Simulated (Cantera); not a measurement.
Cantera with NASA thermochemical tables; ideal gases at 1 bar, condensed phases pure. Values are per mole of reaction as written; species without (g) are pure solids or liquids, kept so even where they would boil at 1 bar.

2 AlCl3 ⇌ 3 Cl2(g) + 2 Al(g), with ΔH° = 2070.6 kJ and ΔS° = 779.5 J/K at 300 K.

### Question
How far is the shortcut ΔG° ≈ ΔH°(300 K) − T·ΔS°(300 K) from the full temperature-dependent value at 375, 385, 395, 405, 415, 425, 435, 445, 455, 465, 475 K?

### Answer
| T (K) | shortcut (kJ) | full (kJ) | difference (kJ) | difference in log10 K | condensed phases |
|---|---|---|---|---|---|
| 375 | 1778.3 | 1778.6 | -0.4 | 0.05 | AlCl3(s) |
| 385 | 1770.5 | 1770.9 | -0.5 | 0.06 | AlCl3(s) |
| 395 | 1762.7 | 1763.3 | -0.6 | 0.08 | AlCl3(s) |
| 405 | 1754.9 | 1755.6 | -0.7 | 0.09 | AlCl3(s) |
| 415 | 1747.1 | 1747.9 | -0.8 | 0.11 | AlCl3(s) |
| 425 | 1739.3 | 1740.3 | -1.0 | 0.12 | AlCl3(s) |
| 435 | 1731.5 | 1732.7 | -1.2 | 0.14 | AlCl3(s) |
| 445 | 1723.7 | 1725.0 | -1.3 | 0.16 | AlCl3(s) |
| 455 | 1715.9 | 1717.5 | -1.5 | 0.18 | AlCl3(s) |
| 465 | 1708.1 | 1709.9 | -1.7 | 0.20 | AlCl3(s) |
| 475 | 1700.3 | 1703.7 | -3.4 | 0.37 | AlCl3(l) |
The shortcut ignores heat capacities and the phase changes listed.
